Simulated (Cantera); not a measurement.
## Titanium nitride, carbide and oxide coatings: Ti(OiPr)₄ + H₂O + N₂

Input: 1 mol Ti(OiPr)₄, 1.8 mol H₂O, 42 mol N₂, equilibrated at 1700 K and 0.0100 bar.

Method: chemical equilibrium by Gibbs-energy minimisation in Cantera with the NASA 1993 tables (ideal gas, pure condensed phases). Candidate condensed phases: C, C₆H₆, C₇H₈, C₈H₁₈, H₂O, Ti, TiC, TiN, TiO, TiO₂, Ti₂O₃, Ti₃O₅, Ti₄O₇; 139 gas species. The feed counts by its element totals alone. TiC: taken at fixed stoichiometry. Equilibrium is a limit: real reactors are often held back by kinetics, nucleation or transport.

```json
{
 "x(N₂)": "0.659",
 "x(H₂)": "0.247",
 "x(CO)": "0.0912",
 "x(HCN)": "0.00148",
 "x(H)": "0.000733",
 "x(HNC)": "4.42e-5",
 "x(C₂H₂ (acetylene))": "1.81e-5",
 "n(C(graphite))": "5.10 mol",
 "n(TiC(s))": "1.00 mol",
 "gas_amount": "63.62 mol",
 "log10 activity of Ti(β) (absent)": "-5.00",
 "log10 activity of Ti₂O₃(s) (absent)": "-10.51",
 "log10 activity of Ti₃O₅(s) (absent)": "-17.45"
}
```
